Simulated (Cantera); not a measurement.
A closed system holds: 1 mol HMDSO, 2.5 mol CO2.

Method: chemical equilibrium by Gibbs-energy minimisation in Cantera with the NASA 1993 tables (ideal gas, pure condensed phases). Candidate condensed phases: C, C6H6, C7H8, C8H18, H2O, Si, SiC, SiO2; 123 gas species. The feed counts by its element totals alone. Mutual solubility and eutectic melting of coexisting phases are not modelled. The tables hold silica as quartz up to 1696 K and as liquid above; real silica turns to tridymite and cristobalite and melts near 1996 K. The numbers say what is thermodynamically allowed, not how fast it happens.

Stable condensed phases, one row left out:

```
T in K \ P in Pa
              5     21     85    350   1400   5900  24000 100000
   2025       A      A      A      A      A      A      A      A
   1925       A      A      A      A      A      A      A      A
   1825       A      A      A      A      A      A      A      A
   1725       A      A      A      A      A      A      A      A
   1625       A      A      A      A      A      A      A      B
   1425       A      A      A      A      A      B      B      B
   1325       A      A      A      C      B      B      B      B
   1225       A      A      B      B      B      B      B      B
   1125       B      B      B      B      B      B      B      B
```

A: C + SiC; B: C + SiO2; C: C + SiC + SiO2.

Task: Give the row for 1525 K.

Result: 5: C + SiC; 21: C + SiC; 85: C + SiC; 350: C + SiC; 1400: C + SiC; 5900: C + SiC; 24000: C + SiO2; 100000: C + SiO2.
